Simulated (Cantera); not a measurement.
Predominance diagram of Li at 1150 K against the partial pressures of O₂ and Cl₂ (log10, bar). Source: NASA polynomial tables (part measured, part estimated), evaluated in Cantera. Candidates: Li(l), LiCl(l), Li₂O(s). Only these pure phases compete in this equilibrium. Not in the tables: the peroxide.

Q: Which phase is stable at these pairs, and which metal-bearing vapour leads over it? (-7.1, -30.5); (-19.5, -17); (-14.2, -8); (-24.8, -21.5); (-7.1, 1); (-1.8, -3.5); (-12.4, 1)

A: 
```
log p(O₂)  log p(Cl₂)    phase  chief vapour  log p (bar)
---------  ----------  -------  ------------  -----------
-7.1            -30.5  Li₂O(s)          Li₂O        -10.0
-19.5             -17  LiCl(l)          LiCl         -2.5
-14.2              -8  LiCl(l)          LiCl         -2.5
-24.8           -21.5  Li₂O(s)          LiCl         -2.5
-7.1                1  LiCl(l)          LiCl         -2.5
-1.8             -3.5  LiCl(l)          LiCl         -2.5
-12.4               1  LiCl(l)          LiCl         -2.5
```
